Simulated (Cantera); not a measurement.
Cantera run, input and output.

```python
import numpy as np
import cantera as ct

gas = ct.Solution("gri30.yaml")


def delay(T, t_max=10):
    gas.TPX = T, 500000, {'C2H4': 1, 'O2': 5.88, 'N2': 22.1}
    reactor = ct.IdealGasConstPressureReactor(gas, clone=False)
    net = ct.ReactorNet([reactor])
    net.rtol, net.atol = 1e-8, 1e-16
    while net.time < t_max:
        t_old, T_old = net.time, reactor.T
        net.step()
        if reactor.T > T + 400:  # ignition: a rise of 400 K
            return t_old + (T + 400 - T_old) / (reactor.T - T_old) * (net.time - t_old)
    return np.nan


taus = []
for T in [1300, 1375, 1450, 1525, 1600, 1675, 1750, 1825, 1900]:
    taus.append(delay(T))
    print(f"T0 = {T:6g} K   tau = {taus[-1]:.4e} s")
```

Result:

```
T0 =   1300 K   tau = 7.2519e-05 s
T0 =   1375 K   tau = 2.6723e-05 s
T0 =   1450 K   tau = 1.4763e-05 s
T0 =   1525 K   tau = 9.6382e-06 s
T0 =   1600 K   tau = 6.8777e-06 s
T0 =   1675 K   tau = 5.1880e-06 s
T0 =   1750 K   tau = 4.0643e-06 s
T0 =   1825 K   tau = 3.2723e-06 s
T0 =   1900 K   tau = 2.6898e-06 s
```

Detailed kinetics in Cantera: GRI-Mech 3.0 (53 species, 325 reactions). GRI-Mech 3.0 was tuned for natural gas; its chemistry of ethylene as a main component is partial and can be far from experiment. Where the delays flatten at high temperature, the 400 K rule measures the pace of heat release, not the induction time.
